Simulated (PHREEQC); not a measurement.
PHREEQC input (ion-association model, phreeqc.dat):

```
SOLUTION 1
  temp 25
  units mol/kgw
  pH 7 charge
  Cl 0.0397
  Mg 0.015
  C(4) 0.86
  Na 0.8697
END
```

Output:

```
Initial solution 1.

-----------------------------Solution composition------------------------------

	Elements           Molality       Moles

	C(4)              8.600e-01   8.600e-01
	Cl                3.970e-02   3.970e-02
	Mg                1.500e-02   1.500e-02
	Na                8.697e-01   8.697e-01

----------------------------Description of solution----------------------------

                                       pH  =   7.669      Charge balance
                                       pe  =   4.000
    Specific Conductance (µS/cm,  25°C)  = 47842
                        Density (g/cm³)  =   1.04956
                               Volume (L)  =   1.02319
                        Activity of water  =   0.972
                 Ionic strength (mol/kgw)  =   7.669e-01
                       Mass of water (kg)  =   1.000e+00
                 Total alkalinity (eq/kg)  =   8.600e-01
                       Total CO2 (mol/kg)  =   8.600e-01
                       Temperature (°C)  =  25.00
                  Electrical balance (eq)  =   4.846e-14
 Percent error, 100*(Cat-|An|)/(Cat+|An|)  =   0.00
                               Iterations  =   9
                                  Total H  = 1.118338e+02
                                  Total O  = 5.806689e+01

----------------------------Distribution of species----------------------------

                                               Log       Log       Log    mole V
   Species          Molality    Activity  Molality  Activity     Gamma  cm³/mol

   OH-             7.658e-07   4.587e-07    -6.116    -6.338    -0.223     -2.48
   H+              2.856e-08   2.145e-08    -7.544    -7.669    -0.124      0.00
   H2O             5.551e+01   9.721e-01     1.744    -0.012     0.000     18.07
C(4)          8.600e-01
   HCO3-           6.947e-01   4.644e-01    -0.158    -0.333    -0.175     27.24
   NaHCO3          1.166e-01   1.391e-01    -0.933    -0.857     0.077      1.80
   CO2             1.931e-02   2.304e-02    -1.714    -1.638     0.077     34.43
   NaCO3-          1.330e-02   1.007e-02    -1.876    -1.997    -0.121      3.37
   MgHCO3+         1.009e-02   6.254e-03    -1.996    -2.204    -0.208      5.83
   CO3-2           5.085e-03   1.015e-03    -2.294    -2.993    -0.700     -1.72
   MgCO3           9.347e-04   1.115e-03    -3.029    -2.953     0.077    -17.09
   (CO2)2          8.163e-06   9.740e-06    -5.088    -5.011     0.077     68.87
Cl            3.970e-02
   Cl-             3.970e-02   2.474e-02    -1.401    -1.607    -0.205     18.84
H(0)          5.459e-27
   H2              2.729e-27   3.256e-27   -26.564   -26.487     0.077     28.61
Mg            1.500e-02
   MgHCO3+         1.009e-02   6.254e-03    -1.996    -2.204    -0.208      5.83
   Mg+2            3.977e-03   1.151e-03    -2.400    -2.939    -0.539    -20.34
   MgCO3           9.347e-04   1.115e-03    -3.029    -2.953     0.077    -17.09
   MgOH+           2.710e-07   1.894e-07    -6.567    -6.723    -0.156     (0)
Na            8.697e-01
   Na+             7.398e-01   5.327e-01    -0.131    -0.273    -0.143     -0.44
   NaHCO3          1.166e-01   1.391e-01    -0.933    -0.857     0.077      1.80
   NaCO3-          1.330e-02   1.007e-02    -1.876    -1.997    -0.121      3.37
   NaOH            2.048e-17   2.444e-17   -16.689   -16.612     0.077     (0)
O(0)          6.226e-40
   O2              3.113e-40   3.714e-40   -39.507   -39.430     0.077     30.40

------------------------------Saturation indices-------------------------------

  Phase               SI** log IAP   log K(298 K,   1 atm)

  CO2(g)           -0.17     -1.64   -1.47  CO2
  H2(g)           -23.39    -26.49   -3.10  H2
  H2O(g)           -1.52     -0.01    1.50  H2O
  Halite           -3.45     -1.88    1.57  NaCl
  O2(g)           -36.54    -39.43   -2.89  O2

**For a gas, SI = log10(fugacity). Fugacity = pressure * phi / 1 atm.
  For ideal gases, phi = 1.
```

Precipitation was switched off in this run. The ionic strength is past about 0.7 mol/kgw, beyond the range of this activity model, so the values are rough. Rows of some solids may be left out of the saturation table. The pe isn't typed and stays at its default of 4, so the indices of metals, sulfur and redox gases mean little.
